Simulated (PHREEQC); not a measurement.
Part of a PHREEQC output (ion-association model, wateq4f.dat) (species under 1e-09 mol/kgw left out):

```
Initial solution 1.

-----------------------------Solution composition------------------------------

	Elements           Molality       Moles

	B                 2.200e-02   2.200e-02
	Cl                7.900e-02   7.900e-02
	Cu(2)             5.100e-03   5.100e-03
	F                 8.800e-02   8.800e-02
	N(5)              1.020e-02   1.020e-02
	Na                7.900e-02   7.900e-02

----------------------------Description of solution----------------------------

                                       pH  =   1.770      Charge balance
                                       pe  =   4.000
                        Activity of water  =   0.996
                 Ionic strength (mol/kgw)  =   1.142e-01
                       Mass of water (kg)  =   1.000e+00
                 Total alkalinity (eq/kg)  =  -8.800e-02
                       Temperature (°C)  =  25.00
                  Electrical balance (eq)  =  -4.625e-13
 Percent error, 100*(Cat-|An|)/(Cat+|An|)  =  -0.00
                               Iterations  =  10
                                  Total H  = 1.110474e+02
                                  Total O  = 5.554330e+01

----------------------------Distribution of species----------------------------

                                               Log       Log       Log    mole V
   Species          Molality    Activity  Molality  Activity     Gamma  cm³/mol

   H+              2.069e-02   1.696e-02    -1.684    -1.770    -0.086      0.00
   H2O             5.551e+01   9.962e-01     1.744    -0.002     0.000     18.07
B             2.200e-02
   BF4-            1.917e-02   1.405e-02    -1.717    -1.852    -0.135     (0)
   H3BO3           1.748e-03   1.795e-03    -2.757    -2.746     0.011     (0)
   BF3OH-          9.151e-04   6.708e-04    -3.039    -3.173    -0.135     (0)
   BF2(OH)2-       1.623e-04   1.189e-04    -3.790    -3.925    -0.135     (0)
   BF(OH)3-        2.944e-07   2.158e-07    -6.531    -6.666    -0.135     (0)
Cl            7.900e-02
   Cl-             7.860e-02   5.930e-02    -1.105    -1.227    -0.122     (0)
   CuCl+           3.806e-04   2.892e-04    -3.420    -3.539    -0.119     (0)
   CuCl2           8.969e-06   9.208e-06    -5.047    -5.036     0.011     (0)
   CuCl3-          2.550e-09   1.937e-09    -8.593    -8.713    -0.119     (0)
Cu(2)         5.100e-03
   Cu+2            4.698e-03   1.812e-03    -2.328    -2.742    -0.414     (0)
   CuCl+           3.806e-04   2.892e-04    -3.420    -3.539    -0.119     (0)
   CuF+            1.287e-05   9.958e-06    -4.890    -5.002    -0.111     (0)
   CuCl2           8.969e-06   9.208e-06    -5.047    -5.036     0.011     (0)
   CuCl3-          2.550e-09   1.937e-09    -8.593    -8.713    -0.119     (0)
   CuOH+           1.400e-09   1.064e-09    -8.854    -8.973    -0.119     (0)
F             8.800e-02
   BF4-            1.917e-02   1.405e-02    -1.717    -1.852    -0.135     (0)
   HF              7.485e-03   7.684e-03    -2.126    -2.114     0.011     (0)
   BF3OH-          9.151e-04   6.708e-04    -3.039    -3.173    -0.135     (0)
   F-              4.020e-04   3.020e-04    -3.396    -3.520    -0.124     (0)
   BF2(OH)2-       1.623e-04   1.189e-04    -3.790    -3.925    -0.135     (0)
   H2F2            1.499e-04   1.539e-04    -3.824    -3.813     0.011     (0)
   CuF+            1.287e-05   9.958e-06    -4.890    -5.002    -0.111     (0)
   HF2-            1.185e-05   8.905e-06    -4.926    -5.050    -0.124     (0)
   NaF             1.036e-05   1.064e-05    -4.985    -4.973     0.011     (0)
   BF(OH)3-        2.944e-07   2.158e-07    -6.531    -6.666    -0.135     (0)
N(5)          1.020e-02
   NO3-            1.020e-02   7.574e-03    -1.991    -2.121    -0.129     (0)
Na            7.900e-02
   Na+             7.899e-02   6.121e-02    -1.102    -1.213    -0.111     (0)
   NaF             1.036e-05   1.064e-05    -4.985    -4.973     0.011     (0)

------------------------------Saturation indices-------------------------------

  Phase               SI** log IAP   log K(298 K,   1 atm)

  Atacamite        -8.74     -1.40    7.34  Cu2(OH)3Cl
  Cu(OH)2          -7.84      0.80    8.64  Cu(OH)2
  Cu2(OH)3NO3     -11.54     -2.30    9.24  Cu2(OH)3NO3
  CuF2             -9.16     -9.78   -0.62  CuF2
  CuF2:2H2O        -5.24     -9.79   -4.55  CuF2:2H2O
  H2(g)           -11.54    -14.69   -3.15  H2
  H2O(g)           -1.51     -0.00    1.51  H2O
  Halite           -4.02     -2.44    1.58  NaCl
  Melanothallite   -8.93     -5.20    3.73  CuCl2
  O2(g)           -60.11    -63.00   -2.89  O2
  Tenorite         -6.82      0.80    7.62  CuO

**For a gas, SI = log10(fugacity). Fugacity = pressure * phi / 1 atm.
  For ideal gases, phi = 1.
```

Q: What share of the Cu does its main species hold, and what mean charge does dissolved Cu carry?

A: Cu+2 holds 92 % of the Cu; over all its species the charge per Cu is 1.92.

No solid was allowed to form. Complexes and solids missing from the database can't appear. Real BF4- forms and hydrolyses slowly; the run takes it at equilibrium. Rows of some solids may be left out of the saturation table. The pe isn't typed and stays at its default of 4, so the indices of metals, sulfur and redox gases mean little.
